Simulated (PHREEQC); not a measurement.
Part of a PHREEQC output (ion-association model, wateq4f.dat) (species under 1e-09 mol/kgw left out):

```
Initial solution 1.

-----------------------------Solution composition------------------------------

	Elements           Molality       Moles

	Ag                1.580e-03   1.580e-03
	Cl                1.100e-03   1.100e-03
	Na                3.800e-04   3.800e-04
	Ni                5.800e-02   5.800e-02
	S(6)              5.898e-02   5.898e-02

----------------------------Description of solution----------------------------

                                       pH  =   3.387      Charge balance
                                       pe  =   4.000
                        Activity of water  =   0.998
                 Ionic strength (mol/kgw)  =   1.359e-01
                       Mass of water (kg)  =   1.000e+00
                 Total alkalinity (eq/kg)  =  -1.100e-03
                       Temperature (°C)  =  25.00
                  Electrical balance (eq)  =  -2.279e-11
 Percent error, 100*(Cat-|An|)/(Cat+|An|)  =  -0.00
                               Iterations  =   9
                                  Total H  = 1.110135e+02
                                  Total O  = 5.574214e+01

----------------------------Distribution of species----------------------------

                                               Log       Log       Log    mole V
   Species          Molality    Activity  Molality  Activity     Gamma  cm³/mol

   H+              5.042e-04   4.099e-04    -3.297    -3.387    -0.090      0.00
   H2O             5.551e+01   9.984e-01     1.744    -0.001     0.000     18.07
Ag            1.580e-03
   Ag+             8.740e-04   6.682e-04    -3.058    -3.175    -0.117     (0)
   AgCl            4.869e-04   5.024e-04    -3.313    -3.299     0.014     (0)
   AgSO4-          1.925e-04   1.472e-04    -3.716    -3.832    -0.117     (0)
   AgCl2-          2.653e-05   2.029e-05    -4.576    -4.693    -0.117     (0)
   AgCl3-2         2.510e-08   8.577e-09    -7.600    -8.067    -0.466     (0)
Cl            1.100e-03
   Cl-             5.447e-04   4.038e-04    -3.264    -3.394    -0.130     (0)
   AgCl            4.869e-04   5.024e-04    -3.313    -3.299     0.014     (0)
   AgCl2-          2.653e-05   2.029e-05    -4.576    -4.693    -0.117     (0)
   NiCl+           1.519e-05   1.161e-05    -4.819    -4.935    -0.117     (0)
   AgCl3-2         2.510e-08   8.577e-09    -7.600    -8.067    -0.466     (0)
   NiCl2           1.650e-08   1.702e-08    -7.783    -7.769     0.014     (0)
Na            3.800e-04
   Na+             3.598e-04   2.751e-04    -3.444    -3.560    -0.116     (0)
   NaSO4-          2.024e-05   1.558e-05    -4.694    -4.807    -0.114     (0)
Ni            5.800e-02
   Ni+2            3.350e-02   1.145e-02    -1.475    -1.941    -0.466     (0)
   NiSO4           2.444e-02   2.522e-02    -1.612    -1.598     0.014     (0)
   Ni(SO4)2-2      4.477e-05   1.530e-05    -4.349    -4.815    -0.466     (0)
   NiCl+           1.519e-05   1.161e-05    -4.819    -4.935    -0.117     (0)
   NiCl2           1.650e-08   1.702e-08    -7.783    -7.769     0.014     (0)
   NiOH+           5.034e-09   3.849e-09    -8.298    -8.415    -0.117     (0)
S(6)          5.898e-02
   SO4-2           3.364e-02   1.130e-02    -1.473    -1.947    -0.474     (0)
   NiSO4           2.444e-02   2.522e-02    -1.612    -1.598     0.014     (0)
   HSO4-           5.958e-04   4.502e-04    -3.225    -3.347    -0.122     (0)
   AgSO4-          1.925e-04   1.472e-04    -3.716    -3.832    -0.117     (0)
   Ni(SO4)2-2      4.477e-05   1.530e-05    -4.349    -4.815    -0.466     (0)
   NaSO4-          2.024e-05   1.558e-05    -4.694    -4.807    -0.114     (0)

------------------------------Saturation indices-------------------------------

  Phase               SI** log IAP   log K(298 K,   1 atm)

  Ag2O            -12.16      0.42   12.58  Ag2O
  AgMetal           6.33     -7.18  -13.51  Ag
  Bunsenite        -7.62      4.83   12.45  NiO
  Cerargyrite       3.18     -6.57   -9.75  AgCl
  H2(g)           -14.77    -17.92   -3.15  H2
  H2O(g)           -1.51     -0.00    1.51  H2O
  Halite           -8.54     -6.95    1.58  NaCl
  Mirabilite       -7.96     -9.08   -1.11  Na2SO4:10H2O
  Morenosite       -1.53     -3.89   -2.36  NiSO4:7H2O
  Ni(OH)2          -5.97      4.83   10.80  Ni(OH)2
  Ni4(OH)6SO4     -21.39     10.61   32.00  Ni4(OH)6SO4
  O2(g)           -53.64    -56.53   -2.89  O2
  Retgersite       -1.85     -3.89   -2.04  NiSO4:6H2O
  Thenardite       -8.89     -9.07   -0.18  Na2SO4

**For a gas, SI = log10(fugacity). Fugacity = pressure * phi / 1 atm.
  For ideal gases, phi = 1.
```

**Question.** What share of the S does its main species hold, and what mean charge does dissolved S carry?

**Answer.** SO4-2 holds 57 % of the S; over all its species the charge per S is -1.16.

Precipitation was switched off in this run. Examples of supersaturated solids here: Cerargyrite. Others may be too. Complexes and solids missing from the database can't appear. Rows of some solids may be left out of the saturation table. The pe isn't typed and stays at its default of 4, so the indices of metals, sulfur and redox gases mean little.
